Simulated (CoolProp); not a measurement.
The fluid at 293.15 K and 1.53 MPa expands adiabatically to 0.986 MPa with isentropic efficiency 0.8. The same conditions are run with several fluids, on thermodynamics alone (safety and materials aside).

Model: reference Helmholtz-energy equation of state of each fluid (sulfur hexafluoride: Guder 2009; ethylene: Smukala 2000; CHF3 (R23): Penoncello 2003; R13: Platzer 1990; methane: Setzmann 1991), in CoolProp. The equations of Platzer and Polt are older, rougher fits.

**Question.** Rank sulfur hexafluoride, ethylene, CHF3 (R23), R13, methane by work (kJ/kg), highest first.

**Answer.** methane (49.3), ethylene (26.5), CHF3 (R23) (10.3), R13 (6.75), sulfur hexafluoride (4.64)

```csv
fluid,final temperature (K),final density (kg/m³)
sulfur hexafluoride,279.6,73.3
ethylene,270.5,13.4
CHF3 (R23),273.0,34.2
R13,276.2,51.4
methane,268.9,7.25
```
